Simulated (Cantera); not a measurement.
A Cantera script and what it prints.

```python
import numpy as np
import cantera as ct

gas_names = """
    C CCL CCL2 CCL3 CCL4 CH CHCL CHCL3 CH2 CH2CL2 CH3 CH3CL CH4 C2 C2CL2 C2CL4 C2CL6 C2H C2HCL
    C2H2,acetylene C2H2,vinylidene C2H3,vinyl C2H4 C2H5 C2H6 C3 C3H3,propargyl C3H4,allene C3H4,propyne
    C3H4,cyclo- C3H5,allyl C3H6,propylene C3H6,cyclo- C3H7,n-propyl C3H7,i-propyl C3H8 C4 C4H2
    C4H4,1,3-cyclo- C4H6,butadiene C4H6,2-butyne C4H6,cyclo- C4H8,1-butene C4H8,cis2-buten
    C4H8,tr2-butene C4H8,isobutene C4H8,cyclo- C4H9,n-butyl C4H9,i-butyl C4H9,s-butyl C4H9,t-butyl
    C4H10,isobutane C4H10,n-butane C5 C5H6,1,3cyclo- C5H8,cyclo- C5H10,1-pentene C5H10,cyclo-
    C5H11,pentyl C5H11,t-pentyl C5H12,n-pentane C5H12,i-pentane CH3C(CH3)2CH3 C6H2 C6H5,phenyl C6H6
    C6H10,cyclo- C6H12,1-hexene C6H12,cyclo- C6H13,n-hexyl C7H7,benzyl C7H8 C7H14,1-heptene
    C7H15,n-heptyl C7H16,n-heptane C8H8,styrene C8H10,ethylbenz C8H16,1-octene C8H17,n-octyl
    C8H18,isooctane C8H18,n-octane C9H19,n-nonyl C10H8,naphthale C10H21,n-decyl C12H9,o-bipheny
    C12H10,bipheny CL CL2 H HCL H2
""".split()
cond_names = """
    C(gr) C6H6(L) C7H8(L) C8H18(L),n-octa
""".split()


def load(file, names, dense=False):
    # The tables refer to 1 bar. Condensed volumes are neglected.
    table = {s.name: s for s in ct.Species.list_from_file(file)}
    out = []
    for n in names:
        d = dict(table[n].input_data)
        d["thermo"] = dict(d["thermo"], **{"reference-pressure": 1e5})
        if dense:
            d["equation-of-state"] = {"model": "constant-volume", "density": "1e6 g/cm^3"}
        out.append(ct.Species.from_dict(d))
    return out


gas = ct.Solution(thermo="ideal-gas", species=load("nasa_gas.yaml", gas_names))
cond = {s.name: ct.Solution(thermo="fixed-stoichiometry", species=[s], name=s.name)
        for s in load("nasa_condensed.yaml", cond_names, dense=True)}
atoms = {
    'CCl4': {'C': 1, 'CL': 4},
    'CH4': {'C': 1, 'H': 4},
}
top_T = {'C(gr)': 4500}  # K; cautious upper limits of use, not melting points


def equilibrate(T, P, feed):
    n = {}
    for name, mol in feed.items():
        for a, k in atoms[name].items():
            n[a] = n.get(a, 0.0) + k * mol
    gas.TPX = T, P, n
    mass = sum(n.values()) * gas.mean_molecular_weight
    gas.equilibrate("TP")
    valid = [c for c in cond.values() if c.min_temp <= T <= top_T.get(c.name, c.max_temp)]
    mix = ct.Mixture([(gas, mass / gas.mean_molecular_weight)] + [(c, 0.0) for c in valid])
    mix.T, mix.P = T, P
    mix.equilibrate("TP", solver="vcs", rtol=1e-11, max_steps=5000)
    return mix


results = []
T = 2323  # K
P = 13332.2  # Pa
for m in [0.058, 0.1, 0.19, 0.33, 0.59, 1.1, 1.9]:
    feed = {'CCl4': 1, 'CH4': m}  # mol
    mix = equilibrate(T, P, feed)
    results.append((T, P, feed, dict(zip(mix.species_names, mix.species_moles))))

top = {s: max(r[3][s] / sum(r[3][g] for g in gas_names) for r in results) for s in gas_names}
cols = sorted((s for s in top if top[s] > 0.0001), key=lambda s: -top[s])[:5]
seen = [c for c in cond_names if any(r[3].get(c, 0) > 1e-12 for r in results)]
print("log10 of partial pressures in bar; condensed amounts in mol")
print(f"{'n(CH4)':>10s}" + "".join(f"{s[:9]:>10s}" for s in cols + seen))
for T, P, feed, n in results:
    ng = sum(n[g] for g in gas_names)
    print(f"{feed['CH4']:10.4g}" + "".join(f"{np.log10(max(n[s] / ng * P / 1e5, 1e-99)):10.3f}" for s in cols)
          + "".join(f"{n.get(c, 0):10.4g}" for c in seen))
```

Output:

```
log10 of partial pressures in bar; condensed amounts in mol
    n(CH4)        CL       HCL        H2       CL2         H     C(gr)
     0.058    -0.913    -2.102    -6.590    -2.488    -5.258     1.057
       0.1    -0.933    -1.866    -6.079    -2.527    -5.003     1.099
      0.19    -0.978    -1.589    -5.435    -2.618    -4.680     1.189
      0.33    -1.060    -1.352    -4.798    -2.781    -4.362     1.329
      0.59    -1.268    -1.105    -3.887    -3.198    -3.907      1.59
       1.1    -2.052    -0.946    -2.001    -4.765    -2.964     2.096
       1.9    -2.475    -1.062    -1.388    -5.611    -2.657     2.882
```

Equilibrium computed with Cantera from the NASA thermochemical tables; the gas is ideal and each condensed phase is pure.
